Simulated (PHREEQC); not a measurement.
Part of a PHREEQC output (ion-association model, wateq4f.dat) (species under 1e-09 mol/kgw left out):

```
Initial solution 1.

-----------------------------Solution composition------------------------------

	Elements           Molality       Moles

	B                 4.800e-04   4.800e-04
	C(4)              9.700e-03   9.700e-03
	K                 1.940e-02   1.940e-02
	Si                1.400e-05   1.400e-05

----------------------------Description of solution----------------------------

                                       pH  =  10.804      Charge balance
                                       pe  =   4.000
                        Activity of water  =   0.999
                 Ionic strength (mol/kgw)  =   2.753e-02
                       Mass of water (kg)  =   1.000e+00
                 Total alkalinity (eq/kg)  =   1.940e-02
                       Total CO2 (mol/kg)  =   9.700e-03
                       Temperature (°C)  =  30.00
                  Electrical balance (eq)  =  -5.204e-18
 Percent error, 100*(Cat-|An|)/(Cat+|An|)  =  -0.00
                               Iterations  =   9
                                  Total H  = 1.110161e+02
                                  Total O  = 5.553790e+01

----------------------------Distribution of species----------------------------

                                               Log       Log       Log    mole V
   Species          Molality    Activity  Molality  Activity     Gamma  cm³/mol

   OH-             1.087e-03   9.216e-04    -2.964    -3.035    -0.072     (0)
   H2O             5.551e+01   9.995e-01     1.744    -0.000     0.000     18.09
B             4.800e-04
   H2BO3-          4.702e-04   3.955e-04    -3.328    -3.403    -0.075     (0)
   H3BO3           9.799e-06   9.862e-06    -5.009    -5.006     0.003     (0)
C(4)          9.700e-03
   CO3-2           8.130e-03   4.430e-03    -2.090    -2.354    -0.264     (0)
   HCO3-           1.570e-03   1.349e-03    -2.804    -2.870    -0.066     (0)
   CO2             4.481e-08   4.510e-08    -7.349    -7.346     0.003     (0)
K             1.940e-02
   K+              1.940e-02   1.646e-02    -1.712    -1.783    -0.071     (0)
Si            1.400e-05
   H3SiO4-         1.290e-05   1.098e-05    -4.889    -4.959    -0.070     (0)
   H4SiO4          9.811e-07   9.874e-07    -6.008    -6.006     0.003     (0)
   H2SiO4-2        1.198e-07   6.526e-08    -6.922    -7.185    -0.264     (0)

------------------------------Saturation indices-------------------------------

  Phase               SI** log IAP   log K(303 K,   1 atm)

  Chalcedony       -2.51     -6.01   -3.49  SiO2
  CO2(g)           -5.82     -7.35   -1.52  CO2
  Cristobalite     -2.48     -6.01   -3.52  SiO2
  H2(g)           -29.61    -32.78   -3.17  H2
  H2O(g)           -1.38     -0.00    1.38  H2O
  O2(g)           -22.31    -25.23   -2.93  O2
  Quartz           -2.10     -6.01   -3.91  SiO2
  Silicagel        -3.04     -6.01   -2.96  SiO2
  SiO2(a)          -3.33     -6.01   -2.67  SiO2

**For a gas, SI = log10(fugacity). Fugacity = pressure * phi / 1 atm.
  For ideal gases, phi = 1.
```

Question: What share of the C does its main species hold, and what mean charge does dissolved C carry?

Answer: CO3-2 holds 84 % of the C; over all its species the charge per C is -1.84.

This is a speciation only: nothing precipitates in the calculation. Complexes and solids missing from the database can't appear. Rows of some solids may be left out of the saturation table. The pe isn't typed and stays at its default of 4, so the indices of metals, sulfur and redox gases mean little.
